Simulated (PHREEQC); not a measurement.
Nickel, zinc or cadmium bath (model solution)

Consider water at 25 °C with 0.035 mol/kgw CdSO4, 0.029 mol/kgw Na2SO4 and 0.0018 mol/kgw HCl. It is in equilibrium with CO2 at log p = -3.4 (atm). Otherwise closed; pH follows from the charge balance.

Model: ion-association model, phreeqc.dat, run in PHREEQC.

Q: Give the saturation index SI = log(IAP/K) of Halite (NaCl), Otavite (CdCO3), before anything precipitates. Which could form?

A: Halite -5.98; Otavite -5.43. All of them are undersaturated. (pH 3.17.)

A positive SI says that a solid can form, not how fast.
